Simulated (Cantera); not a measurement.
**Ti + NH3 + H2 + N2 (titanium nitride, carbide and oxide coatings)**

Charge: 1 mol Ti, 27 mol NH3, 1 mol H2, 0.24 mol N2, equilibrated at 802 °C and 4.00 mbar.

These are equilibrium values from Cantera (NASA tables, ideal gas, pure condensed phases), not measurements of a reactor. Candidate condensed phases: Ti, TiN; 10 gas species. TiN: taken at fixed stoichiometry. The numbers say what is thermodynamically allowed, not how fast it happens.

```
Item                                 Result
--------------------------------  ---------
x(H2)                                 0.758
x(N2)                                 0.242
n(TiN(s))                          1.00 mol
gas amount                        54.74 mol
log10 activity of Ti(α) (absent)      -9.96
```
